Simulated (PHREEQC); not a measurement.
PHREEQC input (ion-association model, wateq4f.dat):

```
SOLUTION 1
  temp 93
  units mmol/kgw
  pH 7 charge
  Cl 20
  Cd 10
END
```

Output:

```
Initial solution 1.

-----------------------------Solution composition------------------------------

	Elements           Molality       Moles

	Cd                1.000e-02   1.000e-02
	Cl                2.000e-02   2.000e-02

----------------------------Description of solution----------------------------

                                       pH  =   5.356      Charge balance
                                       pe  =   4.000
                        Activity of water  =   1.000
                 Ionic strength (mol/kgw)  =   2.001e-02
                       Mass of water (kg)  =   1.000e+00
                 Total alkalinity (eq/kg)  =   6.415e-16
                       Temperature (°C)  =  93.00
                  Electrical balance (eq)  =   1.224e-14
 Percent error, 100*(Cat-|An|)/(Cat+|An|)  =   0.00
                               Iterations  =   6
                                  Total H  = 1.110124e+02
                                  Total O  = 5.550622e+01

----------------------------Distribution of species----------------------------

                                               Log       Log       Log    mole V
   Species          Molality    Activity  Molality  Activity     Gamma  cm³/mol

   H+              5.032e-06   4.401e-06    -5.298    -5.356    -0.058      0.00
   OH-             1.118e-07   9.485e-08    -6.952    -7.023    -0.071     (0)
   H2O             5.551e+01   9.996e-01     1.744    -0.000     0.000     18.70
Cd            1.000e-02
   Cd+2            5.131e-03   2.705e-03    -2.290    -2.568    -0.278     (0)
   CdCl+           4.606e-03   3.925e-03    -2.337    -2.406    -0.070     (0)
   CdCl2           2.521e-04   2.533e-04    -3.598    -3.596     0.002     (0)
   CdCl3-          5.452e-06   4.645e-06    -5.263    -5.333    -0.070     (0)
   CdOH+           3.641e-06   3.102e-06    -5.439    -5.508    -0.070     (0)
   CdOHCl          1.193e-06   1.198e-06    -5.923    -5.921     0.002     (0)
   Cd2OH+3         8.710e-08   2.062e-08    -7.060    -7.686    -0.626     (0)
   Cd(OH)2         6.203e-13   6.232e-13   -12.207   -12.205     0.002     (0)
   Cd(OH)3-        1.864e-20   1.588e-20   -19.730   -19.799    -0.070     (0)
   Cd(OH)4-2       6.097e-29   3.214e-29   -28.215   -28.493    -0.278     (0)
Cl            2.000e-02
   Cl-             1.487e-02   1.263e-02    -1.828    -1.899    -0.071     (0)
   CdCl+           4.606e-03   3.925e-03    -2.337    -2.406    -0.070     (0)
   CdCl2           2.521e-04   2.533e-04    -3.598    -3.596     0.002     (0)
   CdCl3-          5.452e-06   4.645e-06    -5.263    -5.333    -0.070     (0)
   CdOHCl          1.193e-06   1.198e-06    -5.923    -5.921     0.002     (0)
H(0)          1.573e-22
   H2              7.866e-23   7.902e-23   -22.104   -22.102     0.002     (0)
O(0)          9.837e-31
   O2              4.918e-31   4.941e-31   -30.308   -30.306     0.002     (0)

------------------------------Saturation indices-------------------------------

  Phase               SI** log IAP   log K(366 K,   1 atm)

  Cd(gamma)       -21.69    -10.57   11.12  Cd
  Cd(OH)2          -5.51      8.14   13.65  Cd(OH)2
  Cd(OH)2(a)       -2.76      8.14   10.90  Cd(OH)2
  CdCl2            -5.08     -6.37   -1.29  CdCl2
  CdCl2:2.5H2O     -4.66     -6.37   -1.71  CdCl2:2.5H2O
  CdCl2:H2O        -4.41     -6.37   -1.96  CdCl2:H2O
  CdMetal         -21.61    -10.57   11.04  Cd
  CdOHCl           -1.62      0.89    2.51  CdOHCl
  H2(g)           -18.71    -22.10   -3.39  H2
  H2O(g)           -0.08     -0.00    0.08  H2O
  Monteponite      -2.25      8.14   10.40  CdO
  O2(g)           -27.19    -30.31   -3.11  O2

**For a gas, SI = log10(fugacity). Fugacity = pressure * phi / 1 atm.
  For ideal gases, phi = 1.
```

This is a speciation only: nothing precipitates in the calculation. Away from 25 °C the constants follow the database's enthalpies or fits; those with neither stay at their 25 °C values. Rows of some solids may be left out of the saturation table. The pe isn't typed and stays at its default of 4, so the indices of metals, sulfur and redox gases mean little. Solids whose constants lack an enthalpy keep their 25 °C log K in the table.
